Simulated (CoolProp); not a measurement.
A single-stage vapour-compression cycle with isopentane: evaporating at 261.15 K (dew point), condensing at 326.15 K (bubble point), superheat 0 K, subcooling 5 K, compressor efficiency 0.9, no pressure losses. Each further row changes one setting.

Model: reference Helmholtz-energy equation of state, Lemmon 2006, in CoolProp. It is a short technical equation, of lower accuracy than the large ones.

```
case                              cooling COP  pressure ratio  discharge temperature (K)  refrigerating effect (kJ/kg)  volumetric capacity (kJ/m³)
--------------------------------  -----------  --------------  -------------------------  ----------------------------  ---------------------------
as stated                                   ?            11.2                      326.2                           237                          160
evaporating temperature 266.15 K            ?               ?                      326.2                           244                          205
condensing temperature 321.15 K          3.13            9.69                      321.2                           249                          168
subcooling 10 K                          2.93            11.2                      326.2                           249                          168
superheat 10 K                              ?            11.2                          ?                             ?                          163
compressor efficiency 0.8                2.48            11.2                      326.2                           237                          160
```

### Question
What belongs in the gaps?

### Answer

- as stated, cooling COP: 2.79
- evaporating temperature 266.15 K, cooling COP: 3.17
- evaporating temperature 266.15 K, pressure ratio: 8.87
- superheat 10 K, cooling COP: 2.84
- superheat 10 K, discharge temperature (K): 329.6
- superheat 10 K, refrigerating effect (kJ/kg): 252

The compression ends wet for: as stated; evaporating temperature 266.15 K; condensing temperature 321.15 K; subcooling 10 K; compressor efficiency 0.8.
